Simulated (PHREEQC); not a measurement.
PHREEQC input (ion-association model, phreeqc.dat):

```
SOLUTION 1
  temp 25
  units mol/kgw
  pH 7 charge
  N(5) 0.0022
  Cu(2) 0.0011
  Cl 0.24
  B 6.6e-05
END
```

Output (species under 1e-12 mol/kgw left out):

```
Initial solution 1.

-----------------------------Solution composition------------------------------

	Elements           Molality       Moles

	B                 6.600e-05   6.600e-05
	Cl                2.400e-01   2.400e-01
	Cu(2)             1.100e-03   1.100e-03
	N(5)              2.200e-03   2.200e-03

----------------------------Description of solution----------------------------

                                       pH  =   0.722      Charge balance
                                       pe  =   4.000
    Specific Conductance (µS/cm,  25°C)  = 79275
                        Density (g/cm³)  =   1.00150
                               Volume (L)  =   1.00745
                        Activity of water  =   0.992
                 Ionic strength (mol/kgw)  =   2.429e-01
                       Mass of water (kg)  =   1.000e+00
                 Total alkalinity (eq/kg)  =  -2.400e-01
                       Temperature (°C)  =  25.00
                  Electrical balance (eq)  =  -1.102e-18
 Percent error, 100*(Cat-|An|)/(Cat+|An|)  =  -0.00
                               Iterations  =   9
                                  Total H  = 1.112526e+02
                                  Total O  = 5.551301e+01

----------------------------Distribution of species----------------------------

                                               Log       Log       Log    mole V
   Species          Molality    Activity  Molality  Activity     Gamma  cm³/mol

   H+              2.400e-01   1.896e-01    -0.620    -0.722    -0.102      0.00
   H2O             5.551e+01   9.918e-01     1.744    -0.004     0.000     18.07
B             6.600e-05
   H3BO3           6.600e-05   6.980e-05    -4.180    -4.156     0.024     39.23
Cl            2.400e-01
   Cl-             2.398e-01   1.681e-01    -0.620    -0.774    -0.154     18.50
   CuCl+           1.805e-04   1.271e-04    -3.743    -3.896    -0.153      1.21
   CuCl2           1.085e-05   1.147e-05    -4.965    -4.940     0.024     31.02
   CuCl3-          9.724e-09   6.844e-09    -8.012    -8.165    -0.153     (0)
   CuCl4-2         2.073e-11   5.767e-12   -10.683   -11.239    -0.556     (0)
Cu(2)         1.100e-03
   Cu+2            9.086e-04   2.808e-04    -3.042    -3.552    -0.510    -25.70
   CuCl+           1.805e-04   1.271e-04    -3.743    -3.896    -0.153      1.21
   CuCl2           1.085e-05   1.147e-05    -4.965    -4.940     0.024     31.02
   CuCl3-          9.724e-09   6.844e-09    -8.012    -8.165    -0.153     (0)
   CuOH+           2.087e-11   1.468e-11   -10.681   -10.833    -0.153     (0)
   CuCl4-2         2.073e-11   5.767e-12   -10.683   -11.239    -0.556     (0)
N(5)          2.200e-03
   NO3-            2.200e-03   1.490e-03    -2.658    -2.827    -0.169     29.95

------------------------------Saturation indices-------------------------------

  Phase               SI** log IAP   log K(298 K,   1 atm)

  H2(g)            -9.49    -12.59   -3.10  H2
  H2O(g)           -1.51     -0.00    1.50  H2O
  O2(g)           -64.31    -67.20   -2.89  O2

**For a gas, SI = log10(fugacity). Fugacity = pressure * phi / 1 atm.
  For ideal gases, phi = 1.
```

This is a speciation only: nothing precipitates in the calculation. Complexes and solids missing from the database can't appear. Rows of some solids may be left out of the saturation table. The pe isn't typed and stays at its default of 4, so the indices of metals, sulfur and redox gases mean little.
